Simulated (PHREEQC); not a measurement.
## Copper plating or etch bath: an equilibrium model

Make-up at 25 °C: 0.11 mol CuCl2 and 0.011 mol HBF4 per kg of water. Closed to the air; pH follows from the charge balance.

The numbers come from PHREEQC with the ion-association model, wateq4f.dat.

### Question
Give the saturation index SI = log(IAP/K) of Atacamite (Cu2(OH)3Cl), CuF2:2H2O (CuF2:2H2O), Tenorite (CuO), before anything precipitates. Which could form?

### Answer
Atacamite -5.10; CuF2:2H2O -3.74; Tenorite -5.03. All of them are undersaturated. (pH 2.08.)

Real BF4- forms and hydrolyses slowly; the run takes it at equilibrium.
